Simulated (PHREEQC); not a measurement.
Consider water at 25 °C with 0.29 mol HF, 5.2e-05 mol NH4F and 3.4e-05 mol H3PO4 per kg of water. It is in equilibrium with CO2 at log p = -1 (atm). Otherwise closed; pH follows from the charge balance.

Equilibrium calculation in PHREEQC: ion-association model, phreeqc.dat.

| quantity | before | after |
|---|---|---|
| pH | 1.73 | 2.98 |
| ionic strength (mol/kgw) | 0.0212 | 0.291 |
| HF (mol/kgw) | 0.258 | 0.173 |
| F- (mol/kgw) | 0.0107 | 0.176 |
| HF2- (mol/kgw) | 0.0106 | 0.115 |
| H3PO4 (mol/kgw) | 2.40e-5 | 3.19e-6 |

Question: What was changed between the two runs?
A. HF replaced by KHF2 at the same molality
B. HF from 0.29 to 0.319 mol/kgw
C. NH4F left out
D. H3PO4 from 3.4e-05 to 3.4e-06 mol/kgw

Answer: A, HF replaced by KHF2 at the same molality

This is a speciation only: nothing precipitates in the calculation.
